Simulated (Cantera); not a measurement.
Cantera with NASA thermochemical tables; ideal gases at 1 bar, condensed phases pure. Values are per mole of reaction as written; species without (g) are pure solids or liquids, kept so even where they would boil at 1 bar. The tables hold silica as quartz up to 1696 K and as liquid above; real silica melts near 1996 K as cristobalite.

Q: Between 2048 and 2548 K, where is each reaction favourable under standard conditions?
- 0.8 V + O₂(g) = 0.4 V₂O₅
- 1.333 B + O₂(g) = 0.6667 B₂O₃
- Si + O₂(g) = SiO₂

A: 
- 0.8 V + O₂(g) = 0.4 V₂O₅: ΔG° is -315 kJ at 2048 K and -250 kJ at 2548 K; it stays negative (K > 1). ΔH° is -591 kJ and ΔS° -134 J/K at 2548 K.
- 1.333 B + O₂(g) = 0.6667 B₂O₃: ΔG° is -533 kJ at 2048 K and -460 kJ at 2548 K; it stays negative (K > 1). ΔH° is -874 kJ and ΔS° -163 J/K at 2548 K.
- Si + O₂(g) = SiO₂: ΔG° is -542 kJ at 2048 K and -447 kJ at 2548 K; it stays negative (K > 1). ΔH° is -924 kJ and ΔS° -187 J/K at 2548 K.
